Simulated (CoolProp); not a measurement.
A single-stage vapour-compression cycle with acetone: evaporating at 278.15 K (dew point), condensing at 315.15 K (bubble point), superheat 2 K, subcooling 8 K, compressor efficiency 0.85, no pressure losses. Each further row changes one setting.

Values from CoolProp's reference Helmholtz-energy equation of state, Lemmon 2006. It is a short technical equation, of lower accuracy than the large ones.

```json
[
 {"case": "as stated", "cooling COP": "___", "pressure ratio": "5.07", "discharge temperature (K)": "344.2", "refrigerating effect (kJ/kg)": "495", "volumetric capacity (kJ/m³)": "151"},
 {"case": "evaporating temperature 283.15 K", "cooling COP": "7.16", "pressure ratio": "3.95", "discharge temperature (K)": "339.6", "refrigerating effect (kJ/kg)": "500", "volumetric capacity (kJ/m³)": "___"},
 {"case": "condensing temperature 310.15 K", "cooling COP": "7.03", "pressure ratio": "___", "discharge temperature (K)": "___", "refrigerating effect (kJ/kg)": "506", "volumetric capacity (kJ/m³)": "154"},
 {"case": "subcooling 13 K", "cooling COP": "6.13", "pressure ratio": "5.07", "discharge temperature (K)": "344.2", "refrigerating effect (kJ/kg)": "506", "volumetric capacity (kJ/m³)": "154"},
 {"case": "superheat 12 K", "cooling COP": "___", "pressure ratio": "5.07", "discharge temperature (K)": "___", "refrigerating effect (kJ/kg)": "508", "volumetric capacity (kJ/m³)": "___"},
 {"case": "compressor efficiency 0.75", "cooling COP": "5.30", "pressure ratio": "5.07", "discharge temperature (K)": "351.5", "refrigerating effect (kJ/kg)": "495", "volumetric capacity (kJ/m³)": "151"}
]
```

Question: What belongs in the gaps?

Answer: 
- as stated, cooling COP: 6.00
- evaporating temperature 283.15 K, volumetric capacity (kJ/m³): 193
- condensing temperature 310.15 K, pressure ratio: 4.18
- condensing temperature 310.15 K, discharge temperature (K): 336.4
- superheat 12 K, cooling COP: 5.94
- superheat 12 K, discharge temperature (K): 354.9
- superheat 12 K, volumetric capacity (kJ/m³): 149
